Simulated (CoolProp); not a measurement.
The fluid at 293.15 K and 1.85 MPa (gas) is heated at constant pressure to 348.6 K. The same conditions are run with several fluids, on thermodynamics alone (safety and materials aside).

Computed with CoolProp (reference Helmholtz-energy equation of state of each fluid (CHF3 (R23): Penoncello 2003; CF4 (R14): Platzer 1990; nitrous oxide: Lemmon 2006; C2F6 (R116): Lemmon 2006; methane: Setzmann 1991)). The equations of Platzer and Polt are older, rougher fits.

Q: Rank CHF3 (R23), CF4 (R14), nitrous oxide, C2F6 (R116), methane by heat (kJ/kg), highest first.

A: methane (132), nitrous oxide (56.5), C2F6 (R116) (50.9), CHF3 (R23) (50.2), CF4 (R14) (42.4)

```json
[
 {"fluid": "CHF3 (R23)", "final density (kg/m³)": "48.8"},
 {"fluid": "CF4 (R14)", "final density (kg/m³)": "58.2"},
 {"fluid": "nitrous oxide", "final density (kg/m³)": "29.9"},
 {"fluid": "C2F6 (R116)", "final density (kg/m³)": "99.6"},
 {"fluid": "methane", "final density (kg/m³)": "10.4"}
]
```
